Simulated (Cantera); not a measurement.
Standard-state values (1 bar) from the NASA 1993 polynomials, evaluated with Cantera. Values are per mole of reaction as written; species without (g) are pure solids or liquids, kept so even where they would boil at 1 bar. The tables' values for BOCl are old estimates.

**Question.** Between 1898 and 2598 K, where is each reaction favourable under standard conditions?
- 2 BOCl(g) + O(g) → B2O3 + 2 Cl(g)
- 2 B2O3 → 2 B2O2(g) + O2(g)

**Answer.** 
- 2 BOCl(g) + O(g) → B2O3 + 2 Cl(g): ΔG° is -242 kJ at 1898 K and -122 kJ at 2598 K; it stays negative (K > 1). ΔH° is -556 kJ and ΔS° -167 J/K at 2598 K.
- 2 B2O3 → 2 B2O2(g) + O2(g): ΔG° is 659 kJ at 1898 K and 354 kJ at 2598 K; it stays positive (K < 1). ΔH° is 1468 kJ and ΔS° 429 J/K at 2598 K.
